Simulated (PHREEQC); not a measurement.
PHREEQC input (ion-association model, wateq4f.dat):

```
SOLUTION 1
  temp 41
  units mol/kgw
  pH 7 charge
  Cl 0.44
  Fe(2) 0.22
  C(4) 1 CO2(g) -3.4
END
```

Output (species under 1e-12 mol/kgw left out):

```
Initial solution 1.

-----------------------------Solution composition------------------------------

	Elements           Molality       Moles

	C(4)              1.205e-05   1.205e-05  Equilibrium with CO2(g)
	Cl                4.400e-01   4.400e-01
	Fe(2)             2.200e-01   2.200e-01

----------------------------Description of solution----------------------------

                                       pH  =   5.061      Charge balance
                                       pe  =   4.000
                        Activity of water  =   0.989
                 Ionic strength (mol/kgw)  =   6.119e-01
                       Mass of water (kg)  =   1.000e+00
                 Total alkalinity (eq/kg)  =   5.181e-14
                       Total CO2 (mol/kg)  =   1.205e-05
                       Temperature (°C)  =  41.00
                  Electrical balance (eq)  =   2.023e-11
 Percent error, 100*(Cat-|An|)/(Cat+|An|)  =   0.00
                               Iterations  =  15
                                  Total H  = 1.110125e+02
                                  Total O  = 5.550625e+01

----------------------------Distribution of species----------------------------

                                               Log       Log       Log    mole V
   Species          Molality    Activity  Molality  Activity     Gamma  cm³/mol

   H+              1.156e-05   8.699e-06    -4.937    -5.061    -0.123      0.00
   OH-             5.704e-09   3.473e-09    -8.244    -8.459    -0.215     (0)
   H2O             5.551e+01   9.892e-01     1.744    -0.005     0.000     18.16
C(4)          1.205e-05
   CO2             8.029e-06   9.244e-06    -5.095    -5.034     0.061     (0)
   FeHCO3+         3.230e-06   2.372e-06    -5.491    -5.625    -0.134     (0)
   HCO3-           7.897e-07   5.324e-07    -6.103    -6.274    -0.171     (0)
   FeCO3           3.454e-09   3.976e-09    -8.462    -8.401     0.061     (0)
   CO3-2           1.801e-11   3.720e-12   -10.744   -11.429    -0.685     (0)
Cl            4.400e-01
   Cl-             4.160e-01   2.587e-01    -0.381    -0.587    -0.206     (0)
   FeCl+           2.402e-02   1.591e-02    -1.619    -1.798    -0.179     (0)
Fe(2)         2.200e-01
   Fe+2            1.960e-01   4.455e-02    -0.708    -1.351    -0.643     (0)
   FeCl+           2.402e-02   1.591e-02    -1.619    -1.798    -0.179     (0)
   FeOH+           7.523e-06   4.982e-06    -5.124    -5.303    -0.179     (0)
   FeHCO3+         3.230e-06   2.372e-06    -5.491    -5.625    -0.134     (0)
   FeCO3           3.454e-09   3.976e-09    -8.462    -8.401     0.061     (0)
   Fe(OH)2         1.569e-11   1.806e-11   -10.804   -10.743     0.061     (0)

------------------------------Saturation indices-------------------------------

  Phase               SI** log IAP   log K(314 K,   1 atm)

  CO2(g)           -3.40     -5.03   -1.63  CO2
  H2(g)           -18.12    -21.34   -3.22  H2
  H2O(g)           -1.12     -0.00    1.12  H2O
  O2(g)           -41.83    -44.82   -2.99  O2
  Siderite         -1.80    -12.78  -10.98  FeCO3
  Siderite(d)(3)   -2.33    -12.78  -10.45  FeCO3

**For a gas, SI = log10(fugacity). Fugacity = pressure * phi / 1 atm.
  For ideal gases, phi = 1.
```

Precipitation was switched off in this run. Constants without temperature data keep their 25 °C values here. Rows of some solids may be left out of the saturation table. The pe isn't typed and stays at its default of 4, so the indices of metals, sulfur and redox gases mean little. Solids whose constants lack an enthalpy keep their 25 °C log K in the table.
